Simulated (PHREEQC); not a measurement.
PHREEQC input (ion-association model, phreeqc.dat):

```
SOLUTION 1
  temp 25
  units mol/kgw
  pH 7 charge
  N(5) 0.122
  Mg 0.061
END
```

Output (species under 1e-08 mol/kgw left out):

```
Initial solution 1.

-----------------------------Solution composition------------------------------

	Elements           Molality       Moles

	Mg                6.100e-02   6.100e-02
	N(5)              1.220e-01   1.220e-01

----------------------------Description of solution----------------------------

                                       pH  =   6.518      Charge balance
                                       pe  =   4.000
    Specific Conductance (µS/cm,  25°C)  = 10999
                        Density (g/cm³)  =   1.00370
                               Volume (L)  =   1.00533
                        Activity of water  =   0.997
                 Ionic strength (mol/kgw)  =   1.830e-01
                       Mass of water (kg)  =   1.000e+00
                 Total alkalinity (eq/kg)  =  -6.286e-18
                       Temperature (°C)  =  25.00
                  Electrical balance (eq)  =  -5.937e-13
 Percent error, 100*(Cat-|An|)/(Cat+|An|)  =  -0.00
                               Iterations  =   4
                                  Total H  = 1.110124e+02
                                  Total O  = 5.587222e+01

----------------------------Distribution of species----------------------------

                                               Log       Log       Log    mole V
   Species          Molality    Activity  Molality  Activity     Gamma  cm³/mol

   H+              3.784e-07   3.031e-07    -6.422    -6.518    -0.096      0.00
   OH-             4.662e-08   3.329e-08    -7.331    -7.478    -0.146     -3.54
   H2O             5.551e+01   9.969e-01     1.744    -0.001     0.000     18.07
Mg            6.100e-02
   Mg+2            6.100e-02   2.136e-02    -1.215    -1.670    -0.456    -20.95
   MgOH+           3.317e-07   2.551e-07    -6.479    -6.593    -0.114     (0)
N(5)          1.220e-01
   NO3-            1.220e-01   8.568e-02    -0.914    -1.067    -0.153     29.88

------------------------------Saturation indices-------------------------------

  Phase               SI** log IAP   log K(298 K,   1 atm)

  H2(g)           -21.09    -24.19   -3.10  H2
  H2O(g)           -1.50     -0.00    1.50  H2O
  O2(g)           -41.12    -44.01   -2.89  O2

**For a gas, SI = log10(fugacity). Fugacity = pressure * phi / 1 atm.
  For ideal gases, phi = 1.
```

Precipitation was switched off in this run. Rows of some solids may be left out of the saturation table. The pe isn't typed and stays at its default of 4, so the indices of metals, sulfur and redox gases mean little.
